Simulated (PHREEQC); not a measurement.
0.051 mol of Pyrite (FeS2) reacts with 1 kg of water holding 0.0017 mol/kgw H2SO4 and 0.043 mol/kgw Na2SO4 at 25 °C by the database's rate law, with log area 1.6 (m² per mol), exponents 0.67, 0.5 (O2) and -0.11 (H+). O2 is buffered at 0.21 atm. CO2 from the air is kept out. Solids allowed: Fe(OH)3(a). Others were left out.

The numbers come from PHREEQC with the ion-association model, phreeqc.dat.

| time (s) | pH | dissolved Fe (mol/kgw) | dissolved S (mol/kgw) |
|---|---|---|---|
| 2000 | 2.93 | 8.69e-7 | 0.0447 |
| 3170 | 2.93 | 1.38e-6 | 0.0447 |
| 7960 | 2.93 | 3.46e-6 | 0.0447 |
| 12600 | 2.93 | 5.47e-6 | 0.0447 |
| 20000 | 2.93 | 8.68e-6 | 0.0447 |
| 50200 | 2.92 | 2.18e-5 | 0.0447 |
| 79600 | 2.92 | 3.45e-5 | 0.0448 |
| 200000 | 2.92 | 8.67e-5 | 0.0449 |
| 317000 | 2.91 | 0.000137 | 0.0450 |
| 502000 | 2.90 | 0.000217 | 0.0451 |
| 1260000 | 2.86 | 0.000541 | 0.0458 |
| 2000000 | 2.83 | 0.000852 | 0.0464 |
